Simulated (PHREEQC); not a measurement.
Geothermal or formation water: speciation

Model water analysis in mmol/kgw, 95 °C, pH 6.24: Na 214; K 0.0533; Ca 1.09; Mg 41.4; Cl 217; S(6) 41.5; Alkalinity (meq/kgw) 0.0431; B 0.21; Fe(2) 0.29; Sr 1.05; Si 0.032; Ba 0.02.

Valence states are taken as typed.

The numbers come from PHREEQC with the ion-association model, phreeqc.dat.

Question: Give the saturation index SI = log(IAP/K) of Halite (NaCl), Barite (BaSO4), before anything precipitates. Which could form?

Answer: Halite -3.31; Barite +1.50. Supersaturated: Barite. (pH 6.24.)

At this temperature some constants are extrapolated from 25 °C, and those without enthalpy data are left unchanged.
